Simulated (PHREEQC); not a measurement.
PHREEQC input (Pitzer model, pitzer.dat):

```
SOLUTION 1
  temp 25
  units mol/kgw
  pH 7 charge
  Br 0.26
  Na 0.332
  Cl 0.072
END
```

Output (species under 1e-08 mol/kgw left out):

```
Initial solution 1.

-----------------------------Solution composition------------------------------

	Elements           Molality       Moles

	Br                2.600e-01   2.600e-01
	Cl                7.200e-02   7.200e-02
	Na                3.320e-01   3.320e-01

----------------------------Description of solution----------------------------

                                       pH  =   6.949      Charge balance
                                       pe  =   4.000
    Specific Conductance (µS/cm,  25°C)  = 31212
                        Density (g/cm³)  =   1.02017
                               Volume (L)  =   1.01058
                        Activity of water  =   0.989
                 Ionic strength (mol/kgw)  =   3.320e-01
                       Mass of water (kg)  =   1.000e+00
                 Total alkalinity (eq/kg)  =   9.698e-16
                       Temperature (°C)  =  25.00
                  Electrical balance (eq)  =  -1.712e-12
 Percent error, 100*(Cat-|An|)/(Cat+|An|)  =  -0.00
                               Iterations  =   5
                         Gamma iterations  =   3
                      Osmotic coefficient  =   0.92673
                         Density of water  =   0.99704
                                  Total H  = 1.110124e+02
                                  Total O  = 5.550622e+01

----------------------------Distribution of species----------------------------

                                                    MacInnes  MacInnes
                                MacInnes       Log       Log       Log    mole V
   Species          Molality    Activity  Molality  Activity     Gamma  cm³/mol

   OH-             1.368e-07   8.904e-08    -6.864    -7.050    -0.187     -3.23
   H+              1.368e-07   1.124e-07    -6.864    -6.949    -0.085      0.00
   H2O             5.551e+01   9.890e-01     1.744    -0.005     0.000     18.07
Br            2.600e-01
   Br-             2.600e-01   1.793e-01    -0.585    -0.746    -0.161     25.14
Cl            7.200e-02
   Cl-             7.200e-02   4.889e-02    -1.143    -1.311    -0.168     18.57
Na            3.320e-01
   Na+             3.320e-01   2.444e-01    -0.479    -0.612    -0.133     -0.78

------------------------------Saturation indices-------------------------------

  Phase               SI** log IAP   log K(298 K,   1 atm)

  H2O(g)           -1.51     -0.00    1.50  H2O
  Halite           -3.50     -1.92    1.58  NaCl

**For a gas, SI = log10(fugacity). Fugacity = pressure * phi / 1 atm.
  For ideal gases, phi = 1.
```

This is a speciation only: nothing precipitates in the calculation. Complexes and solids missing from the database can't appear. Rows of some solids may be left out of the saturation table. The pe isn't typed and stays at its default of 4, so the indices of metals, sulfur and redox gases mean little.
